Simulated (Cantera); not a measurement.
A closed system holds: 1 mol Si, 0.054 mol H₂O, a varied amount of H₂, 0.16 mol O₂, held at 0.0133 bar.

Equilibrium computed with Cantera from the NASA thermochemical tables; the gas is ideal and each condensed phase is pure. Candidate condensed phases: H₂O, Si, SiO₂; 18 gas species. Mutual solubility and eutectic melting of coexisting phases are not modelled. The tables hold silica as quartz up to 1696 K and as liquid above; real silica turns to tridymite and cristobalite and melts near 1996 K. Kinetics and transport are ignored.

Q: What condenses at these points (T in K, n(H₂) in mol): (2123, 1.5); (1973, 410); (1973, 770); (1598, 18); (1523, 2.8); (1523, 5.2)?

A: 
```
T (K)  n(H₂) in mol  condensed phases  Si condensed (%)
-----  ------------  ----------------  ----------------
2123            1.5                Si              59.8
1973            410          gas only               0.0
1973            770          gas only               0.0
1598             18                Si              62.6
1523            2.8         Si + SiO₂              82.2
1523            5.2         Si + SiO₂              67.2
```
